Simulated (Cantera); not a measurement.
A perfectly stirred reactor is fed with 8.93 % C2H4, 19.1 % O2, 72.0 % N2, equivalence ratio 1.4, at 410000 Pa; it is adiabatic with a 525 K inlet, and is followed from long to short residence time, starting on the burning branch (τ in s: 0.15, 0.063, 0.026, 0.011, 0.0044, 0.0018, 0.00075, 0.00031, 0.00013, 5.3e-05, 2.2e-05, 9e-06).

Computed with Cantera and GRI-Mech 3.0 (53 species, 325 reactions). GRI-Mech 3.0 was tuned for natural gas; its chemistry of ethylene as a main component is partial and can be far from experiment.

**Question.** Predict: blow-out, bracketed by the residence times tried; x(C2H4) at τ = 0.150 s; x(O2) at τ = 0.150 s; x(CO2) at τ = 0.150 s; x(N2O) at τ = 0.150 s; x(H2O) at τ = 0.150 s; x(C2H4) at τ = 0.750 ms; x(O2) at τ = 0.750 ms; x(CO2) at τ = 0.750 ms; x(N2O) at τ = 0.750 ms; x(H2O) at τ = 0.750 ms.

**Answer.** 
```json
{
  "blow_out_bracketed_by_the_residence_times_tried": "burning at 9.00 µs, the shortest tried",
  "x(C2H4) at τ = 0.150 s": "3.33e-7",
  "x(O2) at τ = 0.150 s": "5.49e-5",
  "x(CO2) at τ = 0.150 s": "0.0604",
  "x(N2O) at τ = 0.150 s": "2.89e-8",
  "x(H2O) at τ = 0.150 s": "0.127",
  "x(C2H4) at τ = 0.750 ms": "2.49e-5",
  "x(O2) at τ = 0.750 ms": "0.000961",
  "x(CO2) at τ = 0.750 ms": "0.0594",
  "x(N2O) at τ = 0.750 ms": "1.13e-7",
  "x(H2O) at τ = 0.750 ms": "0.123"
}
```
